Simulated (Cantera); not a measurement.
A perfectly stirred reactor is fed with C2H6 : O2 : N2 = 1 : 8.75 : 32.9 (molar parts), at 0.987 atm; it is adiabatic with a 425 K inlet, and is followed from long to short residence time, starting on the burning branch (τ in s: 0.024, 0.013, 0.0075, 0.0042, 0.0024, 0.0013, 0.00076, 0.00043, 0.00024, 0.00014, 7.7e-05).

Cantera simulation using GRI-Mech 3.0 (53 species, 325 reactions); the numbers are that mechanism's predictions, not measurements.

**Question.** Predict: blow-out, bracketed by the residence times tried; x(C2H6) at τ = 24.0 ms; x(O2) at τ = 24.0 ms; x(C2H2) at τ = 24.0 ms; x(N2O) at τ = 24.0 ms; x(C2H6) at τ = 1.30 ms; x(O2) at τ = 1.30 ms.

**Answer.** 
* **blow-out, bracketed by the residence times tried**: burning at 4.20 ms, out at 2.40 ms
* **x(C2H6) at τ = 24.0 ms**: 1.55e-5
* **x(O2) at τ = 24.0 ms**: 0.122
* **x(C2H2) at τ = 24.0 ms**: 1.33e-6
* **x(N2O) at τ = 24.0 ms**: 9.13e-7
* **x(C2H6) at τ = 1.30 ms**: 0.0234
* **x(O2) at τ = 1.30 ms**: 0.205
